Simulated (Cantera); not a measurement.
## Adiabatic ignition

An adiabatic, constant-volume homogeneous reactor starts with C2H4 : O2 : N2 = 1 : 2 : 7.52 (molar parts), equivalence ratio 1.5, at 1200 K and 21.7 atm.

Cantera simulation using GRI-Mech 3.0 (53 species, 325 reactions); the numbers are that mechanism's predictions, not measurements. GRI-Mech 3.0 was tuned for natural gas; its chemistry of ethylene as a main component is partial and can be far from experiment. The pressure lies above the range GRI-Mech 3.0 was tuned for (to about 10 atm). Above 3000 K some thermodynamic fits are extrapolated.

```csv
t (s),T (K),P (bar),x C2H4,x O2,x HCN,x H2O2,x NO2
1.00e-6,1200,22.0,0.0951,0.190,<1e-12,<1e-12,<1e-12
3.98e-6,1200,22.0,0.0951,0.190,<1e-12,<1e-12,<1e-12
1.58e-5,1200,22.0,0.0951,0.190,<1e-12,<1e-12,<1e-12
6.31e-5,1200,22.0,0.0951,0.190,<1e-12,<1e-12,<1e-12
0.000251,1200,22.0,0.0951,0.190,<1e-12,1.16e-12,<1e-12
0.00100,3224,65.5,<1e-12,0.000780,1.23e-6,6.25e-7,8.35e-7
0.00398,3224,65.5,<1e-12,0.000780,1.23e-6,6.25e-7,8.36e-7
0.0158,3224,65.5,<1e-12,0.000780,1.23e-6,6.25e-7,8.36e-7
0.0631,3224,65.5,<1e-12,0.000780,1.23e-6,6.25e-7,8.36e-7
0.251,3224,65.5,<1e-12,0.000780,1.23e-6,6.25e-7,8.36e-7
1.00,3224,65.5,<1e-12,0.000780,1.23e-6,6.25e-7,8.36e-7
```
x: mole fraction; the columns are a selection and need not sum to one.

time of steepest temperature rise: 0.961 ms
temperature at 1.00 s: 3224 K
equilibrium temperature: 3224 K
x(C2H4) at 1.00 s: <1e-12 (gas-phase equilibrium <1e-12)
x(O2) at 1.00 s: 0.000780 (gas-phase equilibrium 0.000780)
x(HCN) at 1.00 s: 1.23e-6 (gas-phase equilibrium 1.23e-6)
